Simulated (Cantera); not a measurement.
Input (Python, Cantera) and output of one run.

```python
import numpy as np
import cantera as ct

gas_names = """
    F FO FO2 F2 F2O FS2F,fluorodisu H HF HOF HO2 HSO3F H2 H2F2 H2O H2O2 H2S H2SO4 H3F3 H4F4 H5F5 H6F6
    H7F7 O OH O2 O3 S SF SF2 SF3 SF4 SF5 SF6 SH SO SOF2 SO2 SO2F2 SO3 S2 S2F2,thiothiony S2O S8
""".split()
cond_names = """
    H2O(s) H2O(L) H2SO4(L) S(cr1) S(cr2) S(L)
""".split()


def load(file, names, dense=False):
    # The tables refer to 1 bar. Condensed volumes are neglected.
    table = {s.name: s for s in ct.Species.list_from_file(file)}
    out = []
    for n in names:
        d = dict(table[n].input_data)
        d["thermo"] = dict(d["thermo"], **{"reference-pressure": 1e5})
        if dense:
            d["equation-of-state"] = {"model": "constant-volume", "density": "1e6 g/cm^3"}
        out.append(ct.Species.from_dict(d))
    return out


gas = ct.Solution(thermo="ideal-gas", species=load("nasa_gas.yaml", gas_names))
cond = {s.name: ct.Solution(thermo="fixed-stoichiometry", species=[s], name=s.name)
        for s in load("nasa_condensed.yaml", cond_names, dense=True)}
atoms = {
    'SF6': {'S': 1, 'F': 6},
    'H2O': {'H': 2, 'O': 1},
    'O2': {'O': 2},
    'SO2': {'S': 1, 'O': 2},
}
top_T = {}  # K; cautious upper limits of use, not melting points


def equilibrate(T, P, feed):
    n = {}
    for name, mol in feed.items():
        for a, k in atoms[name].items():
            n[a] = n.get(a, 0.0) + k * mol
    gas.TPX = T, P, n
    mass = sum(n.values()) * gas.mean_molecular_weight
    gas.equilibrate("TP")
    valid = [c for c in cond.values() if c.min_temp <= T <= top_T.get(c.name, c.max_temp)]
    mix = ct.Mixture([(gas, mass / gas.mean_molecular_weight)] + [(c, 0.0) for c in valid])
    mix.T, mix.P = T, P
    mix.equilibrate("TP", solver="vcs", rtol=1e-11, max_steps=5000)
    return mix


results = []
feed = {'SF6': 1, 'H2O': 0.58, 'O2': 4.4, 'SO2': 0.013}  # mol
P = 54  # Pa
for T in [1173, 1248, 1323, 1398, 1473, 1548, 1623, 1698, 1773, 1848, 1923, 1998, 2073, 2148]:
    mix = equilibrate(T, P, feed)
    results.append((T, P, feed, dict(zip(mix.species_names, mix.species_moles))))
    x = sorted(zip(gas.X, gas.species_names), reverse=True)
    print(f"T = {T:g} K  P = {P:g} Pa  gas = {mix.phase_moles(0):.4g} mol")
    print("   x: " + "  ".join(f"{s} {v:.3e}" for v, s in x if v > 1e-05))
    print("   condensed (mol): " + ("  ".join(f"{mix.phase(i).name} {mix.phase_moles(i):.4g}"
          for i in range(1, mix.n_phases) if mix.phase_moles(i) > 1e-12) or "none"))
```

Result:

```
T = 1173 K  P = 54 Pa  gas = 7.627 mol
   x: O2 5.301e-01  F 1.849e-01  HF 1.521e-01  SO2F2 8.646e-02  SF6 4.575e-02  SF4 3.974e-04  SOF2 2.042e-04  F2 1.023e-04
   condensed (mol): none
T = 1248 K  P = 54 Pa  gas = 8.562 mol
   x: O2 4.366e-01  F 3.095e-01  HF 1.355e-01  SO2F2 1.121e-01  SF6 4.448e-03  SOF2 1.086e-03  SF4 6.272e-04  F2 1.031e-04  SO2 4.341e-05
   condensed (mol): none
T = 1323 K  P = 54 Pa  gas = 8.708 mol
   x: O2 4.259e-01  F 3.245e-01  HF 1.332e-01  SO2F2 1.113e-01  SOF2 3.495e-03  SO2 1.174e-03  SF4 2.819e-04  SF6 7.467e-05  F2 4.575e-05
   condensed (mol): none
T = 1398 K  P = 54 Pa  gas = 9.016 mol
   x: O2 4.133e-01  F 3.456e-01  HF 1.287e-01  SO2F2 8.745e-02  SO2 1.690e-02  SOF2 7.862e-03  SF4 1.145e-04  O 2.538e-05  F2 2.303e-05  SO3 1.652e-05
   condensed (mol): none
T = 1473 K  P = 54 Pa  gas = 9.987 mol
   x: F 4.092e-01  O2 3.731e-01  HF 1.162e-01  SO2 6.372e-02  SO2F2 3.035e-02  SOF2 7.277e-03  O 7.336e-05  SO3 3.890e-05  SF4 2.962e-05  F2 1.555e-05  SF2 1.254e-05
   condensed (mol): none
T = 1548 K  P = 54 Pa  gas = 10.57 mol
   x: F 4.442e-01  O2 3.501e-01  HF 1.097e-01  SO2 8.901e-02  SO2F2 4.279e-03  SOF2 2.449e-03  O 1.943e-04  SO3 3.608e-05  SF2 1.138e-05
   condensed (mol): none
T = 1623 K  P = 54 Pa  gas = 10.68 mol
   x: F 4.507e-01  O2 3.454e-01  HF 1.086e-01  SO2 9.364e-02  SOF2 6.142e-04  SO2F2 4.988e-04  O 4.810e-04  SO3 2.679e-05  SO 1.508e-05
   condensed (mol): none
T = 1698 K  P = 54 Pa  gas = 10.7 mol
   x: F 4.517e-01  O2 3.442e-01  HF 1.084e-01  SO2 9.434e-02  O 1.105e-03  SOF2 1.630e-04  SO2F2 6.620e-05  SO 4.084e-05  SO3 1.976e-05
   condensed (mol): none
T = 1773 K  P = 54 Pa  gas = 10.72 mol
   x: F 4.516e-01  O2 3.433e-01  HF 1.083e-01  SO2 9.436e-02  O 2.367e-03  SO 1.010e-04  SOF2 4.787e-05  SO3 1.487e-05  SO2F2 1.033e-05
   condensed (mol): none
T = 1848 K  P = 54 Pa  gas = 10.73 mol
   x: F 4.511e-01  O2 3.417e-01  HF 1.081e-01  SO2 9.415e-02  O 4.764e-03  SO 2.317e-04  SOF2 1.548e-05  SO3 1.142e-05
   condensed (mol): none
T = 1923 K  P = 54 Pa  gas = 10.75 mol
   x: F 4.500e-01  O2 3.388e-01  HF 1.079e-01  SO2 9.368e-02  O 9.065e-03  SO 4.977e-04
   condensed (mol): none
T = 1998 K  P = 54 Pa  gas = 10.8 mol
   x: F 4.483e-01  O2 3.341e-01  HF 1.074e-01  SO2 9.280e-02  O 1.639e-02  SO 1.008e-03
   condensed (mol): none
T = 2073 K  P = 54 Pa  gas = 10.87 mol
   x: F 4.454e-01  O2 3.264e-01  HF 1.067e-01  SO2 9.126e-02  O 2.825e-02  SO 1.933e-03  S 1.303e-05
   condensed (mol): none
T = 2148 K  P = 54 Pa  gas = 10.98 mol
   x: F 4.409e-01  O2 3.146e-01  HF 1.056e-01  SO2 8.870e-02  O 4.654e-02  SO 3.523e-03  S 4.244e-05  OH 1.138e-05
   condensed (mol): none
```

Cantera equilibrium calculation (NASA polynomials, part measured and part estimated; ideal gas, pure solids and liquids). The tables' values for SOF2 are old estimates; treat these amounts as uncertain.
